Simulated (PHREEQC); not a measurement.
# Copper plating or etch bath: an equilibrium model

Solution (25 °C): 0.097 mol Cu(BF4)2 and 0.015 mol NaCl per kg of water. Closed to the air; pH follows from the charge balance.

Model: ion-association model, wateq4f.dat, run in PHREEQC.

Task: Give the saturation index SI = log(IAP/K) of CuF2:2H2O (CuF2:2H2O), Halite (NaCl), Tenorite (CuO), Cu(OH)2 (Cu(OH)2), Atacamite (Cu2(OH)3Cl), before anything precipitates. Which could form?

Result: CuF2:2H2O -2.35; Halite -5.57; Tenorite -4.10; Cu(OH)2 -5.12; Atacamite -4.87. All of them are undersaturated. (pH 2.54.)

Real BF4- forms and hydrolyses slowly; the run takes it at equilibrium.

A positive SI says that a solid can form, not how fast.
